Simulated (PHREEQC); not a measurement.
PHREEQC input (ion-association model, phreeqc.dat):

```
SOLUTION 1
  temp 90
  units mg/L
  pH 3.61
  pe 9.4
  Na 139
  K 27.8
  Ca 262
  Mg 143
  Cl 259
  S(6) 1190 as SO4
  Si 32.6 as SiO2
  Br 19.4
END
```

Output (species under 1e-08 mol/kgw left out):

```
Initial solution 1.

-----------------------------Solution composition------------------------------

	Elements           Molality       Moles

	Br                2.433e-04   2.433e-04
	Ca                6.551e-03   6.551e-03
	Cl                7.321e-03   7.321e-03
	K                 7.124e-04   7.124e-04
	Mg                5.894e-03   5.894e-03
	Na                6.059e-03   6.059e-03
	S(6)              1.241e-02   1.241e-02
	Si                5.437e-04   5.437e-04

----------------------------Description of solution----------------------------

                                       pH  =   3.610
                                       pe  =   9.400
    Specific Conductance (µS/cm,  90°C)  = 6663
                        Density (g/cm³)  =   0.96716
                               Volume (L)  =   1.03612
                        Activity of water  =   0.999
                 Ionic strength (mol/kgw)  =   3.524e-02
                       Mass of water (kg)  =   1.000e+00
                 Total alkalinity (eq/kg)  =  -7.869e-04
                       Temperature (°C)  =  90.00
                  Electrical balance (eq)  =   5.670e-05
 Percent error, 100*(Cat-|An|)/(Cat+|An|)  =   0.13
                               Iterations  =   7
                                  Total H  = 1.110154e+02
                                  Total O  = 5.555804e+01

----------------------------Distribution of species----------------------------

                                               Log       Log       Log    mole V
   Species          Molality    Activity  Molality  Activity     Gamma  cm³/mol

   H+              2.882e-04   2.455e-04    -3.540    -3.610    -0.070      0.00
   H2O             5.551e+01   9.994e-01     1.744    -0.000     0.000     18.66
Br            2.433e-04
   Br-             2.433e-04   1.968e-04    -3.614    -3.706    -0.092     24.61
Ca            6.551e-03
   Ca+2            4.746e-03   2.234e-03    -2.324    -2.651    -0.327    -18.50
   CaSO4           1.791e-03   1.806e-03    -2.747    -2.743     0.004      8.76
   CaHSO4+         1.304e-05   1.069e-05    -4.885    -4.971    -0.086     (0)
Cl            7.321e-03
   Cl-             7.321e-03   5.970e-03    -2.135    -2.224    -0.089     17.10
K             7.124e-04
   K+              6.763e-04   5.507e-04    -3.170    -3.259    -0.089     10.22
   KSO4-           3.610e-05   2.991e-05    -4.443    -4.524    -0.082     33.84
Mg            5.894e-03
   MgSO4           3.382e-03   3.409e-03    -2.471    -2.467     0.004      7.11
   Mg+2            2.512e-03   1.208e-03    -2.600    -2.918    -0.318    -23.91
Na            6.059e-03
   Na+             5.932e-03   4.886e-03    -2.227    -2.311    -0.084      0.44
   NaSO4-          1.263e-04   1.046e-04    -3.899    -3.980    -0.082      9.20
S(6)          1.241e-02
   SO4-2           6.579e-03   3.046e-03    -2.182    -2.516    -0.334     15.12
   MgSO4           3.382e-03   3.409e-03    -2.471    -2.467     0.004      7.11
   CaSO4           1.791e-03   1.806e-03    -2.747    -2.743     0.004      8.76
   HSO4-           4.856e-04   3.981e-04    -3.314    -3.400    -0.086     41.32
   NaSO4-          1.263e-04   1.046e-04    -3.899    -3.980    -0.082      9.20
   KSO4-           3.610e-05   2.991e-05    -4.443    -4.524    -0.082     33.84
   CaHSO4+         1.304e-05   1.069e-05    -4.885    -4.971    -0.086     (0)
Si            5.437e-04
   H4SiO4          5.437e-04   5.481e-04    -3.265    -3.261     0.004     49.08

------------------------------Saturation indices-------------------------------

  Phase               SI** log IAP   log K(363 K,   1 atm)

  Chalcedony       -0.33     -3.26   -2.93  SiO2
  Chrysotile      -19.15      6.38   25.54  Mg3Si2O5(OH)4
  Gypsum           -0.37     -5.17   -4.79  CaSO4:2H2O
  H2(g)           -26.28    -29.40   -3.12  H2
  H2O(g)           -0.16     -0.00    0.16  H2O
  Halite           -6.15     -4.54    1.61  NaCl
  O2(g)           -13.24    -16.36   -3.11  O2
  Quartz           -0.07     -3.26   -3.19  SiO2
  Sepiolite       -15.54     -1.18   14.36  Mg2Si3O7.5OH:3H2O
  Sepiolite(d)    -19.84     -1.18   18.66  Mg2Si3O7.5OH:3H2O
  SiO2(a)          -0.99     -3.26   -2.27  SiO2
  Sylvite          -6.65     -5.48    1.17  KCl
  Talc            -15.46     -0.14   15.32  Mg3Si4O10(OH)2

**For a gas, SI = log10(fugacity). Fugacity = pressure * phi / 1 atm.
  For ideal gases, phi = 1.
```

This is a speciation only: nothing precipitates in the calculation. Complexes and solids missing from the database can't appear. At this temperature some constants are extrapolated from 25 °C, and those without enthalpy data are left unchanged. Rows of some solids may be left out of the saturation table. Solids whose constants lack an enthalpy keep their 25 °C log K in the table.
